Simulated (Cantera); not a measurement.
Cantera run:

```python
import numpy as np
import cantera as ct

gas_names = """
    C CF CF2 CF3 CF4 CH CHF3 CH2 CH2F2 CH3 CH3F CH4 C2 C2F2 C2F4 C2H C2HF C2H2,acetylene C2H2,vinylidene
    C2H3,vinyl C2H4 C2H5 C2H6 C3 C3H3,propargyl C3H4,allene C3H4,propyne C3H4,cyclo- C3H5,allyl
    C3H6,propylene C3H6,cyclo- C3H7,n-propyl C3H7,i-propyl C3H8 C4 C4H2 C4H4,1,3-cyclo- C4H6,butadiene
    C4H6,2-butyne C4H6,cyclo- C4H8,1-butene C4H8,cis2-buten C4H8,tr2-butene C4H8,isobutene C4H8,cyclo-
    C4H9,n-butyl C4H9,i-butyl C4H9,s-butyl C4H9,t-butyl C4H10,isobutane C4H10,n-butane C5 C5H6,1,3cyclo-
    C5H8,cyclo- C5H10,1-pentene C5H10,cyclo- C5H11,pentyl C5H11,t-pentyl C5H12,n-pentane C5H12,i-pentane
    CH3C(CH3)2CH3 C6H2 C6H5,phenyl C6H6 C6H10,cyclo- C6H12,1-hexene C6H12,cyclo- C6H13,n-hexyl
    C7H7,benzyl C7H8 C7H14,1-heptene C7H15,n-heptyl C7H16,n-heptane C8H8,styrene C8H10,ethylbenz
    C8H16,1-octene C8H17,n-octyl C8H18,isooctane C8H18,n-octane C9H19,n-nonyl C10H8,naphthale
    C10H21,n-decyl C12H9,o-bipheny C12H10,bipheny F F2 H HF H2 H2F2 H3F3 H4F4 H5F5 H6F6 H7F7
""".split()
cond_names = """
    C(gr) C6H6(L) C7H8(L) C8H18(L),n-octa
""".split()


def load(file, names, dense=False):
    # The tables refer to 1 bar. Condensed volumes are neglected.
    table = {s.name: s for s in ct.Species.list_from_file(file)}
    out = []
    for n in names:
        d = dict(table[n].input_data)
        d["thermo"] = dict(d["thermo"], **{"reference-pressure": 1e5})
        if dense:
            d["equation-of-state"] = {"model": "constant-volume", "density": "1e6 g/cm^3"}
        out.append(ct.Species.from_dict(d))
    return out


gas = ct.Solution(thermo="ideal-gas", species=load("nasa_gas.yaml", gas_names))
cond = {s.name: ct.Solution(thermo="fixed-stoichiometry", species=[s], name=s.name)
        for s in load("nasa_condensed.yaml", cond_names, dense=True)}
atoms = {
    'CH3F': {'C': 1, 'H': 3, 'F': 1},
    'CH4': {'C': 1, 'H': 4},
    'H2': {'H': 2},
}
top_T = {'C(gr)': 4500}  # K; cautious upper limits of use, not melting points


def equilibrate(T, P, feed):
    n = {}
    for name, mol in feed.items():
        for a, k in atoms[name].items():
            n[a] = n.get(a, 0.0) + k * mol
    gas.TPX = T, P, n
    mass = sum(n.values()) * gas.mean_molecular_weight
    gas.equilibrate("TP")
    valid = [c for c in cond.values() if c.min_temp <= T <= top_T.get(c.name, c.max_temp)]
    mix = ct.Mixture([(gas, mass / gas.mean_molecular_weight)] + [(c, 0.0) for c in valid])
    mix.T, mix.P = T, P
    mix.equilibrate("TP", solver="vcs", rtol=1e-11, max_steps=5000)
    return mix


results = []
feed = {'CH3F': 1, 'CH4': 0.017, 'H2': 9.3}  # mol
T = 2073.15  # K
P = 13332.2  # Pa
mix = equilibrate(T, P, feed)
results.append((T, P, feed, dict(zip(mix.species_names, mix.species_moles))))
print(gas.report(threshold=0.0001))
for i in range(1, mix.n_phases):
    print(f"{mix.phase(i).name:16s} {mix.phase_moles(i):12.5e} mol")
```

Output:

```
       temperature   2073.2 K
          pressure   13332 Pa
           density   0.0027986 kg/m^3
  mean mol. weight   3.6183 kg/kmol
   phase of matter   gas

                          1 kg             1 kmol
                     ---------------   ---------------
          enthalpy         9.179e+06        3.3212e+07  J
   internal energy        4.4151e+06        1.5975e+07  J
           entropy             58876        2.1303e+05  J/K
    Gibbs function       -1.1288e+08       -4.0843e+08  J
 heat capacity c_p            9500.8             34377  J/K
 heat capacity c_v              7203             26063  J/K

                      mass frac. Y      mole frac. X     chem. pot. / RT
                     ---------------   ---------------   ---------------
    C2H2,acetylene         0.0079806          0.001109           -27.396
                 H         0.0019097         0.0068552           -10.856
                HF           0.48619          0.087931           -45.031
                H2           0.50371           0.90406           -21.711
     [  +91 minor]        0.00021163        4.6102e-05

C(gr)             9.91225e-01 mol
```

These are equilibrium values from Cantera (NASA tables, ideal gas, pure condensed phases), not measurements of a reactor.
